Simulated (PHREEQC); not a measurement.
PHREEQC input (ion-association model, wateq4f.dat):

```
SOLUTION 1
  temp 35
  units mmol/kgw
  pH 7 charge
  B 17
  F 68
  Cu(2) 8.5
  N(5) 18
  Cl 0.51
  Na 0.51
END
```

Output (species under 1e-12 mol/kgw left out):

```
Initial solution 1.

-----------------------------Solution composition------------------------------

	Elements           Molality       Moles

	B                 1.700e-02   1.700e-02
	Cl                5.100e-04   5.100e-04
	Cu(2)             8.500e-03   8.500e-03
	F                 6.800e-02   6.800e-02
	N(5)              1.800e-02   1.800e-02
	Na                5.100e-04   5.100e-04

----------------------------Description of solution----------------------------

                                       pH  =   1.850      Charge balance
                                       pe  =   4.000
                        Activity of water  =   0.999
                 Ionic strength (mol/kgw)  =   4.240e-02
                       Mass of water (kg)  =   1.000e+00
                 Total alkalinity (eq/kg)  =  -6.900e-02
                       Temperature (°C)  =  35.00
                  Electrical balance (eq)  =  -1.168e-10
 Percent error, 100*(Cat-|An|)/(Cat+|An|)  =  -0.00
                               Iterations  =   9
                                  Total H  = 1.110445e+02
                                  Total O  = 5.556725e+01

----------------------------Distribution of species----------------------------

                                               Log       Log       Log    mole V
   Species          Molality    Activity  Molality  Activity     Gamma  cm³/mol

   H+              1.647e-02   1.414e-02    -1.783    -1.850    -0.066      0.00
   OH-             1.770e-12   1.451e-12   -11.752   -11.838    -0.086     (0)
   H2O             5.551e+01   9.988e-01     1.744    -0.001     0.000     18.12
B             1.700e-02
   BF4-            1.409e-02   1.142e-02    -1.851    -1.942    -0.091     (0)
   H3BO3           1.977e-03   1.996e-03    -2.704    -2.700     0.004     (0)
   BF3OH-          7.525e-04   6.097e-04    -3.124    -3.215    -0.091     (0)
   BF2(OH)2-       1.759e-04   1.425e-04    -3.755    -3.846    -0.091     (0)
   BF(OH)3-        3.571e-07   2.893e-07    -6.447    -6.539    -0.091     (0)
   H2BO3-          1.196e-10   9.694e-11    -9.922   -10.013    -0.091     (0)
Cl            5.100e-04
   Cl-             5.009e-04   4.112e-04    -3.300    -3.386    -0.086     (0)
   CuCl+           9.065e-06   7.470e-06    -5.043    -5.127    -0.084     (0)
   CuCl2           1.814e-09   1.831e-09    -8.741    -8.737     0.004     (0)
Cu(2)         8.500e-03
   Cu+2            8.458e-03   4.202e-03    -2.073    -2.376    -0.304     (0)
   CuF+            3.321e-05   2.749e-05    -4.479    -4.561    -0.082     (0)
   CuCl+           9.065e-06   7.470e-06    -5.043    -5.127    -0.084     (0)
   CuOH+           3.603e-09   2.969e-09    -8.443    -8.527    -0.084     (0)
   CuCl2           1.814e-09   1.831e-09    -8.741    -8.737     0.004     (0)
   Cu2(OH)2+2      2.146e-11   1.008e-11   -10.668   -10.997    -0.328     (0)
F             6.800e-02
   BF4-            1.409e-02   1.142e-02    -1.851    -1.942    -0.091     (0)
   HF              8.300e-03   8.381e-03    -2.081    -2.077     0.004     (0)
   BF3OH-          7.525e-04   6.097e-04    -3.124    -3.215    -0.091     (0)
   F-              4.013e-04   3.290e-04    -3.396    -3.483    -0.086     (0)
   BF2(OH)2-       1.759e-04   1.425e-04    -3.755    -3.846    -0.091     (0)
   H2F2            1.256e-04   1.268e-04    -3.901    -3.897     0.004     (0)
   CuF+            3.321e-05   2.749e-05    -4.479    -4.561    -0.082     (0)
   HF2-            1.378e-05   1.130e-05    -4.861    -4.947    -0.086     (0)
   BF(OH)3-        3.571e-07   2.893e-07    -6.447    -6.539    -0.091     (0)
   NaF             7.935e-08   8.013e-08    -7.100    -7.096     0.004     (0)
N(5)          1.800e-02
   NO3-            1.800e-02   1.467e-02    -1.745    -1.834    -0.089     (0)
Na            5.100e-04
   Na+             5.099e-04   4.233e-04    -3.292    -3.373    -0.081     (0)
   NaF             7.935e-08   8.013e-08    -7.100    -7.096     0.004     (0)

------------------------------Saturation indices-------------------------------

  Phase               SI** log IAP   log K(308 K,   1 atm)

  Atacamite        -9.49     -2.59    6.90  Cu2(OH)3Cl
  Cu(OH)2          -6.96      1.32    8.28  Cu(OH)2
  Cu2(OH)3NO3      -9.87     -1.04    8.83  Cu2(OH)3NO3
  CuF2             -8.41     -9.34   -0.94  CuF2
  CuF2:2H2O        -4.71     -9.34   -4.64  CuF2:2H2O
  H2(g)           -11.70    -14.89   -3.19  H2
  H2O(g)           -1.26     -0.00    1.26  H2O
  Halite           -8.36     -6.76    1.60  NaCl
  Melanothallite  -12.59     -9.15    3.44  CuCl2
  O2(g)           -56.52    -59.48   -2.96  O2
  Tenorite         -5.94      1.32    7.26  CuO

**For a gas, SI = log10(fugacity). Fugacity = pressure * phi / 1 atm.
  For ideal gases, phi = 1.
```

This is a speciation only: nothing precipitates in the calculation. Species that the database lacks are ignored. Real BF4- forms and hydrolyses slowly; the run takes it at equilibrium. Rows of some solids may be left out of the saturation table. The pe isn't typed and stays at its default of 4, so the indices of metals, sulfur and redox gases mean little. Solids whose constants lack an enthalpy keep their 25 °C log K in the table.
